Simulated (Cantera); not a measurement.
Charge: 1 mol CHF3, 0.011 mol CH4, 0.024 mol Si, at 3423 K and 100000 Pa.

These are equilibrium values from Cantera (NASA tables, ideal gas, pure condensed phases), not measurements of a reactor. Candidate condensed phases: C, C6H6, C7H8, C8H18, Si, SiC; 113 gas species. The tables' values for SiF3, SiF2 are old estimates; treat these amounts as uncertain. Gases not in the tables: C2F6 and larger saturated fluorocarbons. Equilibrium is a limit: real reactors are often held back by kinetics, nucleation or transport.

Base state: HF 0.390, F 0.361, CF2 0.126, CF 0.0893, C3 0.0159, SiF4 0.00678, H 0.00319, SiF3 0.00217 (mole fractions); condensed: C(graphite).

What changes in the equilibrium state with this change: temperature from 3423 K to 1748.15 K?


```csv
species,before,after
HF,0.390,0.681
CF4,0.000171,0.303
SiF4,0.00678,0.0157
F,0.361,5.38e-5
C3,0.0159,<1e-9
CF,0.0893,5.96e-8
CF2,0.126,0.000559
C2,0.00175,<1e-9
C,0.00172,<1e-9
C5,0.000893,<1e-9
"C(graphite), mol",0.280,0.546
```
